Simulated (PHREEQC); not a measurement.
PHREEQC input (ion-association model, phreeqc.dat):

```
SOLUTION 1
  temp 33
  units mmol/kgw
  pH 7 charge
  N(5) 3.9
  K 3.9
END
```

Output:

```
Initial solution 1.

-----------------------------Solution composition------------------------------

	Elements           Molality       Moles

	K                 3.900e-03   3.900e-03
	N(5)              3.900e-03   3.900e-03

----------------------------Description of solution----------------------------

                                       pH  =   6.869      Charge balance
                                       pe  =   4.000
    Specific Conductance (µS/cm,  33°C)  = 641
                        Density (g/cm³)  =   0.99494
                               Volume (L)  =   1.00548
                        Activity of water  =   1.000
                 Ionic strength (mol/kgw)  =   3.900e-03
                       Mass of water (kg)  =   1.000e+00
                 Total alkalinity (eq/kg)  =  -3.211e-20
                       Temperature (°C)  =  33.00
                  Electrical balance (eq)  =  -2.103e-14
 Percent error, 100*(Cat-|An|)/(Cat+|An|)  =  -0.00
                               Iterations  =   3
                                  Total H  = 1.110124e+02
                                  Total O  = 5.551792e+01

----------------------------Distribution of species----------------------------

                                               Log       Log       Log    mole V
   Species          Molality    Activity  Molality  Activity     Gamma  cm³/mol

   H+              1.441e-07   1.353e-07    -6.841    -6.869    -0.027      0.00
   OH-             1.441e-07   1.344e-07    -6.841    -6.872    -0.030     -3.85
   H2O             5.551e+01   9.999e-01     1.744    -0.000     0.000     18.11
H(0)          2.397e-25
   H2              1.198e-25   1.199e-25   -24.921   -24.921     0.000     28.60
K             3.900e-03
   K+              3.900e-03   3.639e-03    -2.409    -2.439    -0.030      9.27
N(5)          3.900e-03
   NO3-            3.900e-03   3.636e-03    -2.409    -2.439    -0.030     30.19
O(0)          0.000e+00
   O2              0.000e+00   0.000e+00   -40.024   -40.024     0.000     30.97

------------------------------Saturation indices-------------------------------

  Phase               SI** log IAP   log K(306 K,   1 atm)

  H2(g)           -21.80    -24.92   -3.12  H2
  H2O(g)           -1.30     -0.00    1.30  H2O
  O2(g)           -37.08    -40.02   -2.95  O2

**For a gas, SI = log10(fugacity). Fugacity = pressure * phi / 1 atm.
  For ideal gases, phi = 1.
```

Precipitation was switched off in this run. Rows of some solids may be left out of the saturation table. The pe isn't typed and stays at its default of 4, so the indices of metals, sulfur and redox gases mean little. Solids whose constants lack an enthalpy keep their 25 °C log K in the table.
